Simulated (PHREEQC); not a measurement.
Make-up at 90 °C: 84 mmol/kgw NaOH, 0.0055 mmol/kgw CO2 and 0.98 mmol/kgw K3PO4. Closed to the air; pH follows from the charge balance.

Equilibrium calculation in PHREEQC: ion-association model, phreeqc.dat.

Each row changes one thing in this solution. This is a speciation only: nothing precipitates in the calculation.

| case | pH | ionic strength (mol/kgw) |
|---|---|---|
| as made | 11.20 | 0.0888 |
| temperature from 90 to 15 °C | ? | 0.0898 |
| CO2 left out | 11.20 | 0.0888 |
| diluted 100-fold with water | 9.32 | ? |
| NaOH replaced by NaBr at the same molality | ? | 0.0878 |
| 0.0065 mol/kgw H3PO4 added | 11.11 | 0.101 |
| K3PO4 replaced by KF at the same molality | 11.20 | 0.0849 |
| NaOH from 0.084 to 0.042 mol/kgw | ? | 0.0464 |

What belongs in the gaps?


- temperature from 90 to 15 °C, pH: 13.16
- diluted 100-fold with water, ionic strength (mol/kgw): 0.000879
- NaOH replaced by NaBr at the same molality, pH: 9.26
- NaOH from 0.084 to 0.042 mol/kgw, pH: 10.94

At this temperature some constants are extrapolated from 25 °C, and those without enthalpy data are left unchanged.
